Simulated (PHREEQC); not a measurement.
TMAH is added in steps, without added water, to 1 kg of water holding 0.0017 mol/kgw NH4HF2, 0.005 mol/kgw H2SiF6, 4.4e-05 mol/kgw H3AsO4 and 0.086 mol/kgw H2SO4, at 25 °C. Oxygen is held at 0.21 atm. CO2 from the air is kept out. No solid was allowed to form.

Base run: PHREEQC, ion-association model, wateq4f.dat. Each further column changes one thing. The table gives pH.

```json
[
 {"TMAH added (mol)": "0", "base": "1.05", "metal-ligand complexes left out": "1.05", "Debye-Hückel limiting law": "1.11", "Davies equation for every ion": "1.07", "all activity coefficients set to 1": "1.00"},
 {"TMAH added (mol)": "0.02875", "base": "1.16", "metal-ligand complexes left out": "1.16", "Debye-Hückel limiting law": "1.21", "Davies equation for every ion": "1.18", "all activity coefficients set to 1": "1.13"},
 {"TMAH added (mol)": "0.0575", "base": "1.29", "metal-ligand complexes left out": "1.29", "Debye-Hückel limiting law": "1.32", "Davies equation for every ion": "1.31", "all activity coefficients set to 1": "1.30"},
 {"TMAH added (mol)": "0.08625", "base": "1.46", "metal-ligand complexes left out": "1.46", "Debye-Hückel limiting law": "1.46", "Davies equation for every ion": "1.48", "all activity coefficients set to 1": "1.53"},
 {"TMAH added (mol)": "0.115", "base": "1.68", "metal-ligand complexes left out": "1.68", "Debye-Hückel limiting law": "1.64", "Davies equation for every ion": "1.70", "all activity coefficients set to 1": "1.84"},
 {"TMAH added (mol)": "0.1437", "base": "1.99", "metal-ligand complexes left out": "1.99", "Debye-Hückel limiting law": "1.91", "Davies equation for every ion": "2.02", "all activity coefficients set to 1": "2.24"},
 {"TMAH added (mol)": "0.1725", "base": "2.67", "metal-ligand complexes left out": "2.67", "Debye-Hückel limiting law": "2.55", "Davies equation for every ion": "2.70", "all activity coefficients set to 1": "2.97"},
 {"TMAH added (mol)": "0.2013", "base": "5.37", "metal-ligand complexes left out": "5.37", "Debye-Hückel limiting law": "5.34", "Davies equation for every ion": "5.41", "all activity coefficients set to 1": "5.48"},
 {"TMAH added (mol)": "0.23", "base": "12.10", "metal-ligand complexes left out": "12.10", "Debye-Hückel limiting law": "11.97", "Davies equation for every ion": "12.13", "all activity coefficients set to 1": "12.28"}
]
```

In at least one series the solution becomes supersaturated in solids that the run did not let form, among them SiO2(a). (CH3)4N+ isn't in the database: it is added as a free cation with an ion size of 4 Å. SiF6-2 is the database's only silicon fluoride.
